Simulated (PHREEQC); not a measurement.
0.092 mol of Pyrite (FeS2) reacts with 1 kg of water holding 0.07 mol HCl at 25 °C by the database's rate law, with log area 1.3 (m² per mol), exponents 0.67, 0.5 (O2) and -0.11 (H+). O2 is buffered at 0.21 atm. CO2 from the air is kept out. The run lets Fe(OH)3(a) precipitate or redissolve, and no other solid.

Base run: PHREEQC, ion-association model, phreeqc.dat. Each further column changes one thing. The table gives dissolved Fe (mol/kgw).

```csv
time (s),base,surface area ten times larger
62500,1.61e-5,0.000161
187500,4.83e-5,0.000482
250000,6.44e-5,0.000643
312500,8.05e-5,0.000803
437500,0.000113,0.00112
562500,0.000145,0.00144
625000,0.000161,0.00160
687500,0.000177,0.00176
812500,0.000209,0.00208
937500,0.000241,0.00239
1000000,0.000257,0.00255
```
